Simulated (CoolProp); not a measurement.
A single-stage vapour-compression cycle with CHF3 (R23): evaporating at 223.15 K (dew point), condensing at 243.15 K (bubble point), superheat 0 K, subcooling 5 K, compressor efficiency 0.6, no pressure losses. Each further row changes one setting.

Computed with CoolProp (reference Helmholtz-energy equation of state, Penoncello 2003).

```tsv
case	cooling COP	pressure ratio	discharge temperature (K)	refrigerating effect (kJ/kg)	volumetric capacity (kJ/m³)
as stated	6.16	2.10	272.0	190	3870
evaporating temperature 228.15 K	8.58	1.72	263.6	191	4740
condensing temperature 238.15 K	8.43	1.77	260.1	196	4010
subcooling 10 K	6.38	2.10	272.0	196	4010
superheat 10 K	6.01	2.10	284.5	198	3780
compressor efficiency 0.5	5.13	2.10	279.3	190	3870
```
